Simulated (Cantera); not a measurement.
Cantera with NASA thermochemical tables; ideal gases at 1 bar, condensed phases pure. Values are per mole of reaction as written; species without (g) are pure solids or liquids, kept so even where they would boil at 1 bar. NbO: taken at fixed stoichiometry.

NH3(g) + NbO2(g) → NbO + NO(g) + 3 H(g), with ΔH° = 571.6 kJ and ΔS° = 135.6 J/K at 300 K.

Problem. How far is the shortcut ΔG° ≈ ΔH°(300 K) − T·ΔS°(300 K) from the full temperature-dependent value at 948, 1048, 1148, 1248, 1348, 1448, 1548, 1648, 1748, 1848 K?

Solution. 
```
T (K)  shortcut (kJ)  full (kJ)  difference (kJ)  difference in log10 K
-----  -------------  ---------  ---------------  ---------------------
948            443.1      421.9             21.2                  -1.17
1048           429.6      403.0             26.6                  -1.32
1148           416.0      383.7             32.3                  -1.47
1248           402.4      364.1             38.4                  -1.61
1348           388.9      344.2             44.7                  -1.73
1448           375.3      324.1             51.2                  -1.85
1548           361.8      303.8             58.0                  -1.96
1648           348.2      283.3             64.9                  -2.06
1748           334.6      262.6             72.1                  -2.15
1848           321.1      241.7             79.4                  -2.24
```
The shortcut ignores the heat-capacity change of the reaction.
